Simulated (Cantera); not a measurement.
**Adiabatic ignition**

An adiabatic, constant-volume homogeneous reactor starts with C2H4 : O2 : N2 = 1 : 1.36 : 5.13 (molar parts), equivalence ratio 2.2, at 1650 K and 5.00 bar.

Detailed kinetics in Cantera: GRI-Mech 3.0 (53 species, 325 reactions). GRI-Mech 3.0 was tuned for natural gas; its chemistry of ethylene as a main component is partial and can be far from experiment. Above 3000 K some thermodynamic fits are extrapolated.

```json
[
 {"t (s)": "1.00e-6", "T (K)": "1650", "P (bar)": "5.00", "x C2H4": "0.133", "x O2": "0.182", "x HCO": "1.94e-7", "x NO": "<1e-12", "x CH2CO": "4.80e-6"},
 {"t (s)": "5.24e-6", "T (K)": "3236", "P (bar)": "12.0", "x C2H4": "3.29e-6", "x O2": "4.14e-5", "x HCO": "1.14e-5", "x NO": "0.000567", "x CH2CO": "1.70e-5"},
 {"t (s)": "2.75e-5", "T (K)": "3148", "P (bar)": "11.8", "x C2H4": "<1e-12", "x O2": "8.22e-5", "x HCO": "4.25e-6", "x NO": "0.00120", "x CH2CO": "7.99e-12"},
 {"t (s)": "0.000144", "T (K)": "3150", "P (bar)": "11.8", "x C2H4": "<1e-12", "x O2": "8.36e-5", "x HCO": "4.26e-6", "x NO": "0.000953", "x CH2CO": "7.77e-12"},
 {"t (s)": "0.000756", "T (K)": "3150", "P (bar)": "11.8", "x C2H4": "<1e-12", "x O2": "8.36e-5", "x HCO": "4.26e-6", "x NO": "0.000952", "x CH2CO": "7.76e-12"},
 {"t (s)": "0.00397", "T (K)": "3150", "P (bar)": "11.8", "x C2H4": "<1e-12", "x O2": "8.36e-5", "x HCO": "4.26e-6", "x NO": "0.000952", "x CH2CO": "7.76e-12"},
 {"t (s)": "0.0208", "T (K)": "3150", "P (bar)": "11.8", "x C2H4": "<1e-12", "x O2": "8.36e-5", "x HCO": "4.26e-6", "x NO": "0.000952", "x CH2CO": "7.76e-12"},
 {"t (s)": "0.109", "T (K)": "3150", "P (bar)": "11.8", "x C2H4": "<1e-12", "x O2": "8.36e-5", "x HCO": "4.26e-6", "x NO": "0.000952", "x CH2CO": "7.76e-12"},
 {"t (s)": "0.572", "T (K)": "3150", "P (bar)": "11.8", "x C2H4": "<1e-12", "x O2": "8.36e-5", "x HCO": "4.26e-6", "x NO": "0.000952", "x CH2CO": "7.76e-12"},
 {"t (s)": "3.00", "T (K)": "3150", "P (bar)": "11.8", "x C2H4": "<1e-12", "x O2": "8.36e-5", "x HCO": "4.26e-6", "x NO": "0.000952", "x CH2CO": "7.76e-12"}
]
```
x: mole fraction; the columns are a selection and need not sum to one.

```yaml
time_of_steepest_temperature_rise: 3.73 µs
temperature at 3.00 s: 3150 K
equilibrium_temperature: 3150 K
x(C2H4) at 3.00 s: <1e-12 (gas-phase equilibrium <1e-12)
x(O2) at 3.00 s: 8.36e-5 (gas-phase equilibrium 8.36e-5)
x(HCO) at 3.00 s: 4.26e-6 (gas-phase equilibrium 4.26e-6)
```
